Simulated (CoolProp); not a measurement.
A single-stage vapour-compression cycle with the fluid: evaporating at 215.15 K (dew point), condensing at 241.15 K (bubble point), superheat 10 K, subcooling 0 K, compressor efficiency 0.6, no pressure losses. The same conditions are run with several fluids, on thermodynamics alone (safety and materials aside).

Model: reference Helmholtz-energy equation of state of each fluid (ammonia: Gao 2020; R1234yf: Lemmon 2022; vinyl chloride: Thol 2022; chlorine: Thol 2021; R1123: Akasaka 2020; C3F8 (R218): Lemmon 2006), in CoolProp.

```
fluid           cooling COP  pressure ratio  discharge temperature (K)  refrigerating effect (kJ/kg)  volumetric capacity (kJ/m³)
--------------  -----------  --------------  -------------------------  ----------------------------  ---------------------------
ammonia                4.20            4.35                      376.9                          1340                          307
R1234yf                4.49             ___                      274.7                           ___                          252
vinyl chloride         4.39            4.26                      326.3                           359                          128
chlorine               4.26             ___                      363.5                           280                          329
R1123                   ___            3.11                      286.5                           196                         1060
C3F8 (R218)            4.39            3.61                        ___                          94.3                          335
```

Problem. Complete the blanks.

Solution. 
- R1234yf, pressure ratio: 3.82
- R1234yf, refrigerating effect (kJ/kg): 172
- chlorine, pressure ratio: 3.59
- R1123, cooling COP: 4.38
- C3F8 (R218), discharge temperature (K): 257.9
